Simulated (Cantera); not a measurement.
A perfectly stirred reactor is fed with 4.85 % C₂H₆, 20.0 % O₂, 75.2 % N₂, equivalence ratio 0.85, at 2.20 bar; it is adiabatic with a 425 K inlet, and is followed from long to short residence time, starting on the burning branch (τ in s: 0.13, 0.051, 0.02, 0.0076, 0.003, 0.0011, 0.00044, 0.00017, 6.6e-05, 2.6e-05).

Computed with Cantera and GRI-Mech 3.0 (53 species, 325 reactions).

Predict: blow-out, bracketed by the residence times tried; x(C₂H₆) at τ = 0.130 s; x(O₂) at τ = 0.130 s; x(H₂) at τ = 0.130 s; x(H₂O₂) at τ = 0.130 s; x(CH₃) at τ = 0.130 s; x(C₂H₆) at τ = 1.10 ms; x(O₂) at τ = 1.10 ms; x(H₂) at τ = 1.10 ms; x(H₂O₂) at τ = 1.10 ms; x(CH₃) at τ = 1.10 ms.

blow-out, bracketed by the residence times tried: burning at 66.0 µs, out at 26.0 µs
x(C₂H₆) at τ = 0.130 s: 1.15e-7
x(O₂) at τ = 0.130 s: 0.0291
x(H₂) at τ = 0.130 s: 0.000688
x(H₂O₂) at τ = 0.130 s: 1.21e-7
x(CH₃) at τ = 0.130 s: 4.25e-7
x(C₂H₆) at τ = 1.10 ms: 8.49e-6
x(O₂) at τ = 1.10 ms: 0.0344
x(H₂) at τ = 1.10 ms: 0.00331
x(H₂O₂) at τ = 1.10 ms: 2.77e-7
x(CH₃) at τ = 1.10 ms: 1.23e-5
